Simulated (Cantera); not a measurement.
## Dilute partial oxidation

An isothermal, constant-pressure homogeneous reactor starts with CH2O : O2 : N2 = 0.02 : 0.0026 : 1 (molar parts), at 1150 K and 500000 Pa.

Cantera simulation using GRI-Mech 3.0 (53 species, 325 reactions); the numbers are that mechanism's predictions, not measurements.

```tsv
t (s)	x CH2O	x O2	x HCO	x H2O2	x NO	x C2H4
1.00e-6	0.0196	0.00254	2.87e-9	1.65e-10	<1e-12	<1e-12
4.91e-6	0.0196	0.00254	5.35e-9	5.11e-9	<1e-12	<1e-12
2.41e-5	0.0196	0.00254	1.32e-8	1.36e-7	<1e-12	<1e-12
0.000118	0.0195	0.00253	1.50e-7	4.82e-6	<1e-12	<1e-12
0.000581	0.00316	0.000721	6.90e-6	0.000187	2.01e-11	1.70e-10
0.00285	5.88e-9	4.02e-5	4.83e-8	1.66e-9	1.48e-9	1.88e-11
0.0140	1.23e-9	2.77e-6	4.47e-9	1.84e-10	8.93e-10	2.18e-10
0.0688	7.74e-10	5.98e-7	6.62e-10	2.13e-11	4.69e-10	4.43e-10
0.338	7.08e-10	1.38e-7	1.38e-10	1.52e-12	2.48e-10	4.87e-10
1.66	6.95e-10	2.80e-8	2.94e-11	<1e-12	1.24e-10	4.87e-10
8.15	6.93e-10	4.90e-9	6.92e-12	<1e-12	5.70e-11	4.74e-10
40.0	6.93e-10	2.21e-10	3.83e-12	<1e-12	1.27e-11	4.29e-10
```
x: mole fraction; the columns are a selection and need not sum to one.

Equilibrium at this temperature and pressure: CH2O 7.01e-10, O2 <1e-12, HCO 3.58e-12, H2O2 <1e-12, NO <1e-12, C2H4 <1e-12 (gas phase only).
